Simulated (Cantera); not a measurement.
What does this Cantera script print?

```python
import numpy as np
import cantera as ct

gas_names = """
    C CCL CCL2 CCL3 CCL4 CH CHCL CHCL3 CH2 CH2CL2 CH3 CH3CL CH4 C2 C2CL2 C2CL4 C2CL6 C2H C2HCL
    C2H2,acetylene C2H2,vinylidene C2H3,vinyl C2H4 C2H5 C2H6 C3 C3H3,propargyl C3H4,allene C3H4,propyne
    C3H4,cyclo- C3H5,allyl C3H6,propylene C3H6,cyclo- C3H7,n-propyl C3H7,i-propyl C3H8 C4 C4H2
    C4H4,1,3-cyclo- C4H6,butadiene C4H6,2-butyne C4H6,cyclo- C4H8,1-butene C4H8,cis2-buten
    C4H8,tr2-butene C4H8,isobutene C4H8,cyclo- C4H9,n-butyl C4H9,i-butyl C4H9,s-butyl C4H9,t-butyl
    C4H10,isobutane C4H10,n-butane C5 C5H6,1,3cyclo- C5H8,cyclo- C5H10,1-pentene C5H10,cyclo-
    C5H11,pentyl C5H11,t-pentyl C5H12,n-pentane C5H12,i-pentane CH3C(CH3)2CH3 C6H2 C6H5,phenyl C6H6
    C6H10,cyclo- C6H12,1-hexene C6H12,cyclo- C6H13,n-hexyl C7H7,benzyl C7H8 C7H14,1-heptene
    C7H15,n-heptyl C7H16,n-heptane C8H8,styrene C8H10,ethylbenz C8H16,1-octene C8H17,n-octyl
    C8H18,isooctane C8H18,n-octane C9H19,n-nonyl C10H8,naphthale C10H21,n-decyl C12H9,o-bipheny
    C12H10,bipheny CL CL2 H HCL H2 Si SiC SiC2 SiC4H12 SiCL SiCL2 SiCL3 SiCL4 SiH SiHCL3 SiH2 SiH2CL2
    SiH3 SiH3CL SiH4 Si2 Si2C Si3
""".split()
cond_names = """
    C(gr) C6H6(L) C7H8(L) C8H18(L),n-octa Si(cr) Si(L) SiC(b)
""".split()


def load(file, names, dense=False):
    # The tables refer to 1 bar. Condensed volumes are neglected.
    table = {s.name: s for s in ct.Species.list_from_file(file)}
    out = []
    for n in names:
        d = dict(table[n].input_data)
        d["thermo"] = dict(d["thermo"], **{"reference-pressure": 1e5})
        if dense:
            d["equation-of-state"] = {"model": "constant-volume", "density": "1e6 g/cm^3"}
        out.append(ct.Species.from_dict(d))
    return out


gas = ct.Solution(thermo="ideal-gas", species=load("nasa_gas.yaml", gas_names))
cond = {s.name: ct.Solution(thermo="fixed-stoichiometry", species=[s], name=s.name)
        for s in load("nasa_condensed.yaml", cond_names, dense=True)}
atoms = {
    'SiH2Cl2': {'Si': 1, 'H': 2, 'CL': 2},
    'HCl': {'H': 1, 'CL': 1},
    'H2': {'H': 2},
    'C3H8': {'C': 3, 'H': 8},
}
top_T = {'C(gr)': 4500, 'SiC(b)': 3050}  # K; cautious upper limits of use, not melting points


def equilibrate(T, P, feed):
    n = {}
    for name, mol in feed.items():
        for a, k in atoms[name].items():
            n[a] = n.get(a, 0.0) + k * mol
    gas.TPX = T, P, n
    mass = sum(n.values()) * gas.mean_molecular_weight
    gas.equilibrate("TP")
    valid = [c for c in cond.values() if c.min_temp <= T <= top_T.get(c.name, c.max_temp)]
    mix = ct.Mixture([(gas, mass / gas.mean_molecular_weight)] + [(c, 0.0) for c in valid])
    mix.T, mix.P = T, P
    mix.equilibrate("TP", solver="vcs", rtol=1e-11, max_steps=5000)
    return mix


results = []
feed = {'SiH2Cl2': 1, 'HCl': 3.4, 'H2': 400, 'C3H8': 0.33}  # mol
T = 2448  # K
P = 64000  # Pa
mix = equilibrate(T, P, feed)
results.append((T, P, feed, dict(zip(mix.species_names, mix.species_moles))))
print(gas.report(threshold=1e-06))
for i in range(1, mix.n_phases):
    print(f"{mix.phase(i).name:16s} {mix.phase_moles(i):12.5e} mol")
```

Result:

```
       temperature   2448 K
          pressure   64000 Pa
           density   0.0079723 kg/m^3
  mean mol. weight   2.5354 kg/kmol
   phase of matter   gas

                          1 kg             1 kmol
                     ---------------   ---------------
          enthalpy        2.8991e+07        7.3505e+07  J
   internal energy        2.0964e+07        5.3151e+07  J
           entropy             79321        2.0111e+05  J/K
    Gibbs function       -1.6519e+08       -4.1882e+08  J
 heat capacity c_p             13917             35285  J/K
 heat capacity c_v             10638             26971  J/K

                      mass frac. Y      mole frac. X     chem. pot. / RT
                     ---------------   ---------------   ---------------
               CH3        9.5343e-05        1.6078e-05            -35.18
               CH4        0.00022004        3.4774e-05           -45.495
               C2H        1.7403e-05        1.7628e-06           -18.782
    C2H2,acetylene          0.011108         0.0010816           -29.097
                CL         0.0031869        0.00022793           -26.036
                 H         0.0096897          0.024372           -10.316
               HCL           0.18169          0.012636           -36.351
                H2           0.76278           0.95931           -20.631
                Si           0.01617         0.0014598           -8.2224
              SiC2        0.00087049        4.2356e-05           -16.688
              SiCL         0.0019144        7.6396e-05           -34.258
             SiCL2         0.0029265         7.496e-05           -60.294
               SiH         0.0037593        0.00032762           -18.538
              SiH2         0.0028165        0.00023724           -28.854
               Si2        0.00023367        1.0548e-05           -16.445
              Si2C         0.0024484        9.1046e-05           -20.678
     [  +93 minor]        6.9175e-05         4.584e-06

C(gr)             0.00000e+00 mol
Si(L)             0.00000e+00 mol
SiC(b)            0.00000e+00 mol
```

Method: chemical equilibrium by Gibbs-energy minimisation in Cantera with the NASA 1993 tables (ideal gas, pure condensed phases). The tables' values for SiCl are old estimates; treat these amounts as uncertain. Gases not in the tables: Si2H6 and higher silanes.
